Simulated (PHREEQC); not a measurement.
## Acid mine or pickling water

A made-up water analysis in mg/L, 30 °C, pH 3.11, pe 11.1:

```tsv
constituent	mg/L
Na	238
K	0.474
Ca	151
Mg	27.9
Cl	36.1
S(6) as SO4	945
Zn	0.432
Sr	2.01
Si as SiO2	0.209
```

Valence states are taken as typed.

All values are PHREEQC results (ion-association model, phreeqc.dat), not measurements.

Each row changes one thing in this solution. No solid was allowed to form.

| case | ionic strength (mol/kgw) | SO4-2 (mol/kgw) | Ca+2 (mol/kgw) | CaSO4 (mol/kgw) | Mg+2 (mol/kgw) | MgSO4 (mol/kgw) | SI of Gypsum (CaSO4:2H2O) | SI of Celestite (SrSO4) |
|---|---|---|---|---|---|---|---|---|
| as made | 0.0286 | 0.00770 | 0.00268 | 0.00109 | 0.000721 | 0.000429 | -0.64 | -0.77 |
| Sr from 2.01 to 1 mg/L | 0.0286 | 0.00770 | 0.00268 | 0.00109 | 0.000720 | 0.000429 | -0.64 | … |
| all concentrations times 3 at the same typed pH | 0.0780 | 0.0213 | … | 0.00443 | 0.00176 | 0.00169 | -0.03 | -0.16 |
| Ca from 151 to 75.5 mg/L | 0.0267 | 0.00814 | … | 0.000579 | 0.000696 | 0.000453 | -0.92 | -0.74 |

### Question
What belongs in the gaps?

### Answer

- Sr from 2.01 to 1 mg/L, SI of Celestite (SrSO4): -1.07
- all concentrations times 3 at the same typed pH, Ca+2 (mol/kgw): 0.00689
- Ca from 151 to 75.5 mg/L, Ca+2 (mol/kgw): 0.00130

Species that the database lacks are ignored.
